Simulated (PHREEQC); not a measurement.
PHREEQC input (ion-association model, phreeqc.dat):

```
SOLUTION 1
  temp 15
  units mol/kgw
  pH 7 charge
  P 0.0208
  K 0.0388
END
```

Output (species under 1e-08 mol/kgw left out):

```
Initial solution 1.

-----------------------------Solution composition------------------------------

	Elements           Molality       Moles

	K                 3.880e-02   3.880e-02
	P                 2.080e-02   2.080e-02

----------------------------Description of solution----------------------------

                                       pH  =   7.768      Charge balance
                                       pe  =   4.000
    Specific Conductance (µS/cm,  15°C)  = 3031
                        Density (g/cm³)  =   1.00203
                               Volume (L)  =   1.00149
                        Activity of water  =   0.999
                 Ionic strength (mol/kgw)  =   5.564e-02
                       Mass of water (kg)  =   1.000e+00
                 Total alkalinity (eq/kg)  =   1.800e-02
                       Temperature (°C)  =  15.00
                  Electrical balance (eq)  =  -2.765e-14
 Percent error, 100*(Cat-|An|)/(Cat+|An|)  =  -0.00
                               Iterations  =   7
                                  Total H  = 1.110360e+02
                                  Total O  = 5.558942e+01

----------------------------Distribution of species----------------------------

                                               Log       Log       Log    mole V
   Species          Molality    Activity  Molality  Activity     Gamma  cm³/mol

   OH-             3.290e-07   2.655e-07    -6.483    -6.576    -0.093     -4.39
   H+              2.005e-08   1.707e-08    -7.698    -7.768    -0.070      0.00
   H2O             5.551e+01   9.990e-01     1.744    -0.000     0.000     18.03
K             3.880e-02
   K+              3.822e-02   3.090e-02    -1.418    -1.510    -0.092      8.79
   KHPO4-          5.792e-04   4.779e-04    -3.237    -3.321    -0.084     39.14
P             2.080e-02
   HPO4-2          1.742e-02   7.932e-03    -1.759    -2.101    -0.342      7.66
   H2PO4-          2.801e-03   2.311e-03    -2.553    -2.636    -0.084     33.65
   KHPO4-          5.792e-04   4.779e-04    -3.237    -3.321    -0.084     39.14
   PO4-3           1.110e-06   1.703e-07    -5.955    -6.769    -0.814    -20.88

------------------------------Saturation indices-------------------------------

  Phase               SI** log IAP   log K(288 K,   1 atm)

  H2(g)           -23.57    -26.64   -3.07  H2
  H2O(g)           -1.77     -0.00    1.77  H2O
  O2(g)           -39.63    -42.44   -2.81  O2

**For a gas, SI = log10(fugacity). Fugacity = pressure * phi / 1 atm.
  For ideal gases, phi = 1.
```

This is a speciation only: nothing precipitates in the calculation. Rows of some solids may be left out of the saturation table. The pe isn't typed and stays at its default of 4, so the indices of metals, sulfur and redox gases mean little. Solids whose constants lack an enthalpy keep their 25 °C log K in the table.
